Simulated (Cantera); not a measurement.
Predominance diagram of Li at 1000 K against the partial pressures of O2 and H2O (log10, bar). Standard-state values (1 bar) from the NASA 1993 polynomials, evaluated with Cantera. Candidates: Li(l), LiH(l), LiOH(l), Li2O(s). Only these pure phases compete in this equilibrium. Not in the tables: the peroxide.

Which phase is stable at these pairs, and which metal-bearing vapour leads over it? (-7.2, -12); (-11.2, -3.3); (-4.8, -7.7); (-4, 1); (-1.6, -0.4); (-12, -10.6); (-12, -9.1)


```json
[
 {"log p(O2)": "-7.2", "log p(H2O)": "-12", "phase": "Li2O(s)", "chief vapour": "LiOH", "log p (bar)": "-10.7"},
 {"log p(O2)": "-11.2", "log p(H2O)": "-3.3", "phase": "Li2O(s)", "chief vapour": "LiOH", "log p (bar)": "-6.3"},
 {"log p(O2)": "-4.8", "log p(H2O)": "-7.7", "phase": "Li2O(s)", "chief vapour": "LiOH", "log p (bar)": "-8.5"},
 {"log p(O2)": "-4", "log p(H2O)": "1", "phase": "LiOH(l)", "chief vapour": "LiOH", "log p (bar)": "-5.0"},
 {"log p(O2)": "-1.6", "log p(H2O)": "-0.4", "phase": "LiOH(l)", "chief vapour": "LiOH", "log p (bar)": "-5.0"},
 {"log p(O2)": "-12", "log p(H2O)": "-10.6", "phase": "Li2O(s)", "chief vapour": "LiOH", "log p (bar)": "-10.0"},
 {"log p(O2)": "-12", "log p(H2O)": "-9.1", "phase": "Li2O(s)", "chief vapour": "LiOH", "log p (bar)": "-9.2"}
]
```
